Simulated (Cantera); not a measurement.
Cantera with NASA thermochemical tables; ideal gases at 1 bar, condensed phases pure. Values are per mole of reaction as written; species without (g) are pure solids or liquids, kept so even where they would boil at 1 bar.

3 Si₂N₂O + O₃(g) → 6 Si(g) + 6 NO(g)

| T (K) | ΔH° (kJ) | ΔS° (J/K) | ΔG° (kJ) | log10 K |
|---|---|---|---|---|
| 300 | 5948.4 | 1895.6 | 5379.7 | -936.66 |
| 623 | 5943.1 | 1889.8 | 4765.8 | -399.57 |
| 723 | 5936.3 | 1879.6 | 4577.3 | -330.69 |
| 823 | 5929.0 | 1870.2 | 4389.8 | -278.61 |
| 923 | 5921.6 | 1861.7 | 4203.2 | -237.87 |
| 1023 | (withheld) | (withheld) | (withheld) | (withheld) |
| 1123 | 5905.1 | 1845.6 | 3832.5 | -178.26 |
| 1223 | 5896.4 | 1838.2 | 3648.3 | -155.82 |
| 1323 | (withheld) | (withheld) | (withheld) | (withheld) |

### Question
Fill in the missing entries.

### Answer

- 1023, ΔH° (kJ): 5913.6
- 1023, ΔS° (J/K): 1853.5
- 1023, ΔG° (kJ): 4017.5
- 1023, log10 K: -205.13
- 1323, ΔH° (kJ): 5887.4
- 1323, ΔS° (J/K): 1831.1
- 1323, ΔG° (kJ): 3464.9
- 1323, log10 K: -136.80
